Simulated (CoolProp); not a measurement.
A single-stage vapour-compression cycle with the fluid: evaporating at 246.15 K (dew point), condensing at 315.15 K (bubble point), superheat 10 K, subcooling 8 K, compressor efficiency 0.85, no pressure losses. The same conditions are run with several fluids, on thermodynamics alone (safety and materials aside).

Computed with CoolProp (reference Helmholtz-energy equation of state of each fluid (R143a: Lemmon and Jacobsen 2000; isobutane: Bücker 2006; hydrogen sulfide: Lemmon 2006; R22: Kamei 1995; vinyl chloride: Thol 2022; R1234yf: Lemmon 2022)).

Question: Rank R143a, isobutane, hydrogen sulfide, R22, vinyl chloride, R1234yf by cooling COP, highest first.

Answer: vinyl chloride (2.47), isobutane (2.36), R22 (2.31), hydrogen sulfide (2.24), R1234yf (2.17), R143a (2.12)

```tsv
fluid	pressure ratio	discharge temperature (K)	refrigerating effect (kJ/kg)	volumetric capacity (kJ/m³)
R143a	7.93	343.1	128	1320
isobutane	10.5	330.3	252	376
hydrogen sulfide	7.03	438.1	385	2780
R22	8.67	374.4	159	1260
vinyl chloride	11.1	389.6	282	481
R1234yf	9.50	327.9	107	677
```
